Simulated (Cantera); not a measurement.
Cantera with NASA thermochemical tables; ideal gases at 1 bar, condensed phases pure. Values are per mole of reaction as written; species without (g) are pure solids or liquids, kept so even where they would boil at 1 bar.

4 F(g) + N2O(g) + SrF2 → 2 NF3(g) + SrO

| T (K) | ΔH° (kJ) | ΔS° (J/K) | ΔG° (kJ) | log10 K |
|---|---|---|---|---|
| 2175 | -110.7 | -425.7 | 815.1 | -19.58 |
| 2275 | [?] | [?] | [?] | [?] |
| 2375 | -111.8 | -426.2 | 900.3 | -19.80 |
| 2475 | [?] | [?] | [?] | [?] |
| 2575 | [?] | [?] | [?] | [?] |
| 2675 | [?] | [?] | [?] | [?] |
| 2775 | -112.8 | -426.6 | 1070.9 | -20.16 |

### Question
What belongs in the gaps?

### Answer

- 2275, ΔH° (kJ): -111.3
- 2275, ΔS° (J/K): -426.0
- 2275, ΔG° (kJ): 857.7
- 2275, log10 K: -19.69
- 2475, ΔH° (kJ): -112.2
- 2475, ΔS° (J/K): -426.3
- 2475, ΔG° (kJ): 943.0
- 2475, log10 K: -19.90
- 2575, ΔH° (kJ): -112.5
- 2575, ΔS° (J/K): -426.4
- 2575, ΔG° (kJ): 985.6
- 2575, log10 K: -19.99
- 2675, ΔH° (kJ): -112.7
- 2675, ΔS° (J/K): -426.5
- 2675, ΔG° (kJ): 1028.2
- 2675, log10 K: -20.08
